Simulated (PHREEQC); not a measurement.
PHREEQC input (ion-association model, wateq4f.dat):

```
SOLUTION_SPECIES
  PO4-3 + 3H+ = H3PO4  # constants of phreeqc.dat
    -log_k 21.721
    -delta_h -10.1 kJ
SOLUTION 1
  temp 25
  units mol/kgw
  pH 7 charge
  K 0.0439
  Si 0.00011
  Na 0.00022
  P 0.0043
  C(4) 1 CO2(g) -3.4
END
```

Output:

```
Initial solution 1.

-----------------------------Solution composition------------------------------

	Elements           Molality       Moles

	C(4)              2.930e-02   2.930e-02  Equilibrium with CO2(g)
	K                 4.390e-02   4.390e-02
	Na                2.200e-04   2.200e-04
	P                 4.300e-03   4.300e-03
	Si                1.100e-04   1.100e-04

----------------------------Description of solution----------------------------

                                       pH  =   9.501      Charge balance
                                       pe  =   4.000
                        Activity of water  =   0.999
                 Ionic strength (mol/kgw)  =   5.425e-02
                       Mass of water (kg)  =   1.000e+00
                 Total alkalinity (eq/kg)  =   3.982e-02
                       Total CO2 (mol/kg)  =   2.930e-02
                       Temperature (°C)  =  25.00
                  Electrical balance (eq)  =   3.287e-10
 Percent error, 100*(Cat-|An|)/(Cat+|An|)  =   0.00
                               Iterations  =  10
                                  Total H  = 1.110403e+02
                                  Total O  = 5.561178e+01

----------------------------Distribution of species----------------------------

                                               Log       Log       Log    mole V
   Species          Molality    Activity  Molality  Activity     Gamma  cm³/mol

   OH-             3.928e-05   3.166e-05    -4.406    -4.500    -0.094     (0)
   H+              3.714e-10   3.158e-10    -9.430    -9.501    -0.070      0.00
   H2O             5.551e+01   9.987e-01     1.744    -0.001     0.000     18.07
C(4)          2.930e-02
   HCO3-           2.313e-02   1.906e-02    -1.636    -1.720    -0.084     (0)
   CO3-2           6.140e-03   2.831e-03    -2.212    -2.548    -0.336     (0)
   CO2             1.339e-05   1.355e-05    -4.873    -4.868     0.005     (0)
   NaCO3-          1.082e-05   8.917e-06    -4.966    -5.050    -0.084     (0)
   NaHCO3          1.791e-06   1.813e-06    -5.747    -5.741     0.005     (0)
H(0)          1.395e-30
   H2              6.974e-31   7.061e-31   -30.157   -30.151     0.005     (0)
K             4.390e-02
   K+              4.374e-02   3.532e-02    -1.359    -1.452    -0.093     (0)
   KHPO4-          1.559e-04   1.285e-04    -3.807    -3.891    -0.084     (0)
Na            2.200e-04
   Na+             2.066e-04   1.692e-04    -3.685    -3.772    -0.087     (0)
   NaCO3-          1.082e-05   8.917e-06    -4.966    -5.050    -0.084     (0)
   NaHCO3          1.791e-06   1.813e-06    -5.747    -5.741     0.005     (0)
   NaHPO4-         7.467e-07   6.153e-07    -6.127    -6.211    -0.084     (0)
O(0)          1.647e-32
   O2              8.235e-33   8.338e-33   -32.084   -32.079     0.005     (0)
P             4.300e-03
   HPO4-2          4.116e-03   1.865e-03    -2.386    -2.729    -0.344     (0)
   KHPO4-          1.559e-04   1.285e-04    -3.807    -3.891    -0.084     (0)
   PO4-3           1.580e-05   2.663e-06    -4.801    -5.575    -0.773     (0)
   H2PO4-          1.152e-05   9.489e-06    -4.939    -5.023    -0.084     (0)
   NaHPO4-         7.467e-07   6.153e-07    -6.127    -6.211    -0.084     (0)
   H3PO4           4.358e-13   4.412e-13   -12.361   -12.355     0.005     (0)
Si            1.100e-04
   H4SiO4          6.948e-05   7.036e-05    -4.158    -4.153     0.005     (0)
   H3SiO4-         4.050e-05   3.285e-05    -4.393    -4.483    -0.091     (0)
   H2SiO4-2        1.535e-08   7.075e-09    -7.814    -8.150    -0.336     (0)

------------------------------Saturation indices-------------------------------

  Phase               SI** log IAP   log K(298 K,   1 atm)

  Chalcedony       -0.60     -4.15   -3.55  SiO2
  CO2(g)           -3.40     -4.87   -1.47  CO2
  Cristobalite     -0.56     -4.15   -3.59  SiO2
  H2(g)           -27.00    -30.15   -3.15  H2
  H2O(g)           -1.51     -0.00    1.51  H2O
  Nahcolite        -4.94     -5.49   -0.55  NaHCO3
  Natron           -8.79    -10.10   -1.31  Na2CO3:10H2O
  O2(g)           -29.19    -32.08   -2.89  O2
  Quartz           -0.17     -4.15   -3.98  SiO2
  Silicagel        -1.13     -4.15   -3.02  SiO2
  SiO2(a)          -1.44     -4.15   -2.71  SiO2
  Thermonatrite   -10.22    -10.09    0.12  Na2CO3:H2O
  Trona           -14.79    -15.58   -0.80  NaHCO3:Na2CO3:2H2O

**For a gas, SI = log10(fugacity). Fugacity = pressure * phi / 1 atm.
  For ideal gases, phi = 1.
```

This is a speciation only: nothing precipitates in the calculation. Complexes and solids missing from the database can't appear. H3PO4, which wateq4f.dat lacks, is added to it with the constant of phreeqc.dat. Rows of some solids may be left out of the saturation table. The pe isn't typed and stays at its default of 4, so the indices of metals, sulfur and redox gases mean little.
